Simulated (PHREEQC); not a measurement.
A solution holds 9.6 mmol/kgw FeCl3, 1.1 mmol/kgw CaCl2 and 0.035 mmol/kgw NaCl, at 86 °C. Closed to the air; pH follows from the charge balance.

All values are PHREEQC results (ion-association model, phreeqc.dat), not measurements.

**Question.** Give the saturation index SI = log(IAP/K) of Goethite (FeOOH), Hematite (Fe2O3), before anything precipitates. Which could form?

**Answer.** Goethite +5.36; Hematite +12.96. Supersaturated: Goethite, Hematite. (pH 2.13.)

At this temperature some constants are extrapolated from 25 °C, and those without enthalpy data are left unchanged.

A positive SI says that a solid can form, not how fast.
